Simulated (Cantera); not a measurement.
Reactions in the system Cu-H-O

Cantera with NASA thermochemical tables; ideal gases at 1 bar, condensed phases pure. Values are per mole of reaction as written; species without (g) are pure solids or liquids, kept so even where they would boil at 1 bar.

2 CuO + H₂O(g) ⇌ Cu₂O + 2 OH(g)

```
T (K)  ΔH° (kJ)  ΔS° (J/K)  ΔG° (kJ)  log10 K
-----  --------  ---------  --------  -------
300       461.9      185.8     406.2   -70.72
923       458.9      181.6     291.3   -16.48
973       458.5      181.2     282.2   -15.15
1023      458.0      180.7     273.2   -13.95
1073      457.6      180.3     264.1   -12.86
1123      457.1      179.8     255.1   -11.87
1173      456.7      179.5     246.1   -10.96
1223      456.2      179.1     237.2   -10.13
```

3 Cu + Cu(OH)₂ ⇌ 2 Cu₂O + H₂(g)

| T (K) | ΔH° (kJ) | ΔS° (J/K) | ΔG° (kJ) | log10 K |
|---|---|---|---|---|
| 300 | 108.9 | 107.5 | 76.7 | -13.35 |
| 923 | 101.5 | 94.2 | 14.6 | -0.82 |
| 973 | 100.8 | 93.5 | 9.9 | -0.53 |
| 1023 | 100.2 | 92.8 | 5.2 | -0.27 |
| 1073 | 99.5 | 92.2 | 0.6 | -0.03 |
| 1123 | 98.9 | 91.7 | -4.0 | 0.19 |
| 1173 | 98.4 | 91.2 | -8.6 | 0.38 |
| 1223 | 97.9 | 90.8 | -13.1 | 0.56 |
